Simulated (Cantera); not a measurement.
Predominance diagram of Fe at 1125 K against the partial pressures of O2 and SO2 (log10, bar). Source: NASA polynomial tables (part measured, part estimated), evaluated in Cantera. Candidates: Fe(α), FeO(s), FeS(s), Fe2O3(s), Fe3O4(s). Only these pure phases compete in this equilibrium. FeO, FeS: taken at fixed stoichiometry.

```
log p(SO2) \ log p(O2)
        columns: -22, -21, -19.9, -18.9, -17.8, -16.8, -15.7, -14.7, -13.6, -12.6, -11.5, -10.5, -9.5, -8.4, -7.4, -6.3, -5.3, -4.2, -3.2, -2.1, -1.1, 0, 1
      0  A A A A A A A A A B C C C C D D D D D D D D D
     -2  A A A A A A A B B C C C C C D D D D D D D D D
     -4  A A A A A B B B C C C C C C D D D D D D D D D
     -6  A A A B B B E E C C C C C C D D D D D D D D D
     -8  A B B B B E E E C C C C C C D D D D D D D D D
    -10  B B B B E E E E C C C C C C D D D D D D D D D
    -12  B B F F E E E E C C C C C C D D D D D D D D D
    -14  F F F F E E E E C C C C C C D D D D D D D D D
    -16  F F F F E E E E C C C C C C D D D D D D D D D
```

A: out of reach (another gas would pass 10 bar, or a non-metal would condense); B: FeS(s); C: Fe3O4(s); D: Fe2O3(s); E: FeO(s); F: Fe(α).
